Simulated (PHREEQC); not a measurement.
Buffer

Solution (30 °C): 130 mmol/kgw H3BO3, 97 mmol/kgw NaOH and 18 mmol/kgw KCl. Closed to the air; pH follows from the charge balance.

All values are PHREEQC results (Pitzer model, pitzer.dat), not measurements.

Give the saturation index SI = log(IAP/K) of Boric_acid,s (B(OH)3), NaBO2:4H2O (NaBO2:4H2O), Borax (Na2(B4O5(OH)4):8H2O), Halite (NaCl), KB5O8:4H2O (KB5O8:4H2O), before anything precipitates. Which could form?

Boric_acid,s -1.61; NaBO2:4H2O -2.67; Borax -1.95; Halite -4.61; KB5O8:4H2O -5.06. All of them are undersaturated. (pH 9.70.)
